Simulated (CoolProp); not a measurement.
The fluid at 293.15 K and 0.175 MPa is throttled through a valve to 0.116 MPa with no heat exchange. The same conditions are run with several fluids, on thermodynamics alone (safety and materials aside).

Model: reference Helmholtz-energy equation of state of each fluid (propylene: Lemmon 2013; propyne: Polt 1992; R1234yf: Lemmon 2022; dry air: Lemmon 2000; R404A: Lemmon 2003), in CoolProp. The equations of Platzer and Polt are older, rougher fits. Blends and air are pseudo-pure fits.

```csv
fluid,temperature change (K),final density (kg/m³)
propylene,-1.1,2.05
propyne,-1.5,1.96
R1234yf,-1.2,5.60
dry air,-0.1,1.38
R404A,-1.1,4.76
```
